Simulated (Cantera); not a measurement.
Cantera run:

```python
import numpy as np
import cantera as ct

gas_names = """
    CH3CL TiCL4 HCL CHCL3
""".split()
cond_names = """
    TiCL3(s)
""".split()


# ... load() reads the species with a 1 bar reference pressure and builds the phases ...
species = {s.name: s for s in load("nasa_gas.yaml", gas_names) + load("nasa_condensed.yaml", cond_names)}
# Each term lists the table entries of one substance; the one whose range holds T is used.
reactions = {
    'CH3Cl(g) + 4 TiCl4(g) = 2 HCl(g) + 4 TiCl3 + CHCl3(g)':
        [(-1, ['CH3CL']), (-4, ['TiCL4']), (2, ['HCL']), (4, ['TiCL3(s)']), (1, ['CHCL3'])],
}


def pick(names, T):
    return next(species[n] for n in names if species[n].thermo.min_temp <= T <= species[n].thermo.max_temp)


results = []
for label, terms in reactions.items():
    print(label)
    print("     T/K   dH/kJ  dS/(J/K)   dG/kJ   log10 K")
    for T in [425, 500, 575, 650, 725, 800, 875]:
        used = [(nu, pick(names, T)) for nu, names in terms]
        dH = sum(nu * s.thermo.h(T) for nu, s in used) / 1e6
        dS = sum(nu * s.thermo.s(T) for nu, s in used) / 1e3
        dG = dH - T * dS / 1e3
        logK = -dG * 1e6 / (ct.gas_constant * T * np.log(10))
        results.append((label, T, dH, dS, dG, logK, [s.name for _, s in used]))
        print(f"{T:8g} {dH:8.1f} {dS:8.1f} {dG:8.1f} {logK:8.2f}")
```

It prints:

```
CH3Cl(g) + 4 TiCl4(g) = 2 HCl(g) + 4 TiCl3 + CHCl3(g)
     T/K   dH/kJ  dS/(J/K)   dG/kJ   log10 K
     425    -29.5   -396.3    138.9   -17.07
     500    -23.8   -384.0    168.2   -17.57
     575    -18.3   -373.7    196.6   -17.86
     650    -12.8   -364.7    224.3   -18.02
     725     -7.2   -356.6    251.3   -18.10
     800     -1.6   -349.2    277.8   -18.14
     875      4.1   -342.4    303.7   -18.13
```

Standard-state values (1 bar) from the NASA 1993 polynomials, evaluated with Cantera. Condensed species are held in their standard states even where they would react or evaporate.
